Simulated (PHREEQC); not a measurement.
**Polishing slurry liquid: an equilibrium model**

A solution holds 0.0064 mol/kgw H2SO4, 3.7e-05 mol/kgw Fe(NO3)3 and 0.0021 mol/kgw CuSO4, at 25 °C. Closed to the air; pH follows from the charge balance.

Equilibrium calculation in PHREEQC: ion-association model, phreeqc.dat.

Question: Give the saturation index SI = log(IAP/K) of Hematite (Fe2O3), Fe(OH)3(a) (Fe(OH)3), Goethite (FeOOH), before anything precipitates. Which could form?

Answer: Hematite +4.17; Fe(OH)3(a) -4.81; Goethite +1.08. Supersaturated: Hematite, Goethite. (pH 2.05.)

A positive SI says that a solid can form, not how fast.
